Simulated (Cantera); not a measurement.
What does this Cantera script print?

```python
import numpy as np
import cantera as ct

gas_names = """
    C CCL CCLF3 CCL2 CCL2F2 CCL3 CCL3F CCL4 CF CF2 CF3 CF4 C2 C2CL2 C2CL4 C2CL6 C2F2 C2F4 C3 C4 C5 CL
    CLF CLF3 CL2 F F2
""".split()
cond_names = """
    C(gr)
""".split()


# ... load() reads the species with a 1 bar reference pressure and builds the phases ...
atoms = {
    'CCl4': {'C': 1, 'CL': 4},
    'F2': {'F': 2},
}
top_T = {'C(gr)': 4500}  # K; cautious upper limits of use, not melting points


# ... equilibrate(T, P, feed) seeds the gas with the atoms and calls Mixture.equilibrate('TP', solver="vcs", rtol=1e-11, max_steps=5000) ...
results = []
feed = {'CCl4': 1, 'F2': 0.026}  # mol
P = 2400  # Pa
for T in [2300, 2350, 2400, 2450, 2500, 2550, 2600, 2650, 2700, 2750, 2800, 2850, 2900, 2950]:
    mix = equilibrate(T, P, feed)
    results.append((T, P, feed, dict(zip(mix.species_names, mix.species_moles))))

top = {s: max(r[3][s] / sum(r[3][g] for g in gas_names) for r in results) for s in gas_names}
cols = sorted((s for s in top if top[s] > 0.001), key=lambda s: -top[s])[:7]
seen = [c for c in cond_names if any(r[3].get(c, 0) > 1e-12 for r in results)]
print("log10 of partial pressures in bar; condensed amounts in mol")
print(f"{'T/K':>10s}" + "".join(f"{s[:9]:>10s}" for s in cols + seen))
for T, P, feed, n in results:
    ng = sum(n[g] for g in gas_names)
    print(f"{T:10.4g}" + "".join(f"{np.log10(max(n[s] / ng * P / 1e5, 1e-99)):10.3f}" for s in cols)
          + "".join(f"{n.get(c, 0):10.4g}" for c in seen))
```

It prints:

```
log10 of partial pressures in bar; condensed amounts in mol
       T/K        CL         F        C3       CL2         C       CF2        CF     C(gr)
      2300    -1.627    -3.616    -7.777    -3.859    -8.078    -4.517    -5.394     0.994
      2350    -1.627    -3.591    -7.384    -3.981    -7.732    -4.642    -5.291    0.9951
      2400    -1.627    -3.573    -7.008    -4.099    -7.401    -4.773    -5.198    0.9959
      2450    -1.626    -3.560    -6.649    -4.212    -7.083    -4.909    -5.114    0.9963
      2500    -1.626    -3.552    -6.304    -4.321    -6.779    -5.048    -5.038    0.9965
      2550    -1.626    -3.547    -5.973    -4.426    -6.486    -5.187    -4.967    0.9963
      2600    -1.626    -3.544    -5.655    -4.526    -6.205    -5.325    -4.902    0.9956
      2650    -1.626    -3.543    -5.349    -4.623    -5.934    -5.461    -4.841    0.9942
      2700    -1.626    -3.543    -5.056    -4.717    -5.674    -5.595    -4.783    0.9915
      2750    -1.626    -3.545    -4.773    -4.808    -5.423    -5.727    -4.729    0.9865
      2800    -1.626    -3.547    -4.501    -4.895    -5.181    -5.856    -4.678    0.9775
      2850    -1.627    -3.551    -4.238    -4.980    -4.948    -5.983    -4.630    0.9618
      2900    -1.628    -3.555    -3.985    -5.064    -4.723    -6.107    -4.585    0.9345
      2950    -1.630    -3.560    -3.741    -5.146    -4.505    -6.231    -4.543    0.8876
```

Equilibrium computed with Cantera from the NASA thermochemical tables; the gas is ideal and each condensed phase is pure. The tables' values for CCl are old estimates; treat these amounts as uncertain.
